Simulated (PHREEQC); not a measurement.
Part of a PHREEQC output (ion-association model, phreeqc.dat) (species under 1e-09 mol/kgw left out):

```
Initial solution 1.

-----------------------------Solution composition------------------------------

	Elements           Molality       Moles

	Cl                1.600e-01   1.600e-01
	Cu(2)             5.400e-03   5.400e-03
	N(5)              1.080e-02   1.080e-02

----------------------------Description of solution----------------------------

                                       pH  =   0.891      Charge balance
                                       pe  =   4.000
    Specific Conductance (µS/cm,  25°C)  = 55276
                        Density (g/cm³)  =   1.00074
                               Volume (L)  =   1.00610
                        Activity of water  =   0.994
                 Ionic strength (mol/kgw)  =   1.747e-01
                       Mass of water (kg)  =   1.000e+00
                 Total alkalinity (eq/kg)  =  -1.600e-01
                       Temperature (°C)  =  25.00
                  Electrical balance (eq)  =   2.400e-13
 Percent error, 100*(Cat-|An|)/(Cat+|An|)  =   0.00
                               Iterations  =   7
                                  Total H  = 1.111724e+02
                                  Total O  = 5.553862e+01

----------------------------Distribution of species----------------------------

                                               Log       Log       Log    mole V
   Species          Molality    Activity  Molality  Activity     Gamma  cm³/mol

   H+              1.600e-01   1.285e-01    -0.796    -0.891    -0.095      0.00
   H2O             5.551e+01   9.943e-01     1.744    -0.002     0.000     18.07
Cl            1.600e-01
   Cl-             1.593e-01   1.156e-01    -0.798    -0.937    -0.139     18.43
   CuCl+           6.821e-04   4.969e-04    -3.166    -3.304    -0.138      1.09
   CuCl2           2.962e-05   3.083e-05    -4.528    -4.511     0.017     31.02
   CuCl3-          1.736e-08   1.264e-08    -7.761    -7.898    -0.138     (0)
Cu(2)         5.400e-03
   Cu+2            4.688e-03   1.597e-03    -2.329    -2.797    -0.468    -25.80
   CuCl+           6.821e-04   4.969e-04    -3.166    -3.304    -0.138      1.09
   CuCl2           2.962e-05   3.083e-05    -4.528    -4.511     0.017     31.02
   CuCl3-          1.736e-08   1.264e-08    -7.761    -7.898    -0.138     (0)
N(5)          1.080e-02
   NO3-            1.080e-02   7.628e-03    -1.967    -2.118    -0.151     29.87

------------------------------Saturation indices-------------------------------

  Phase               SI** log IAP   log K(298 K,   1 atm)

  H2(g)            -9.83    -12.93   -3.10  H2
  H2O(g)           -1.51     -0.00    1.50  H2O
  O2(g)           -63.63    -66.52   -2.89  O2

**For a gas, SI = log10(fugacity). Fugacity = pressure * phi / 1 atm.
  For ideal gases, phi = 1.
```

Problem. What share of the Cu does its main species hold, and what mean charge does dissolved Cu carry?

Solution. Cu+2 holds 87 % of the Cu; over all its species the charge per Cu is 1.86.

No solid was allowed to form. Rows of some solids may be left out of the saturation table. The pe isn't typed and stays at its default of 4, so the indices of metals, sulfur and redox gases mean little.
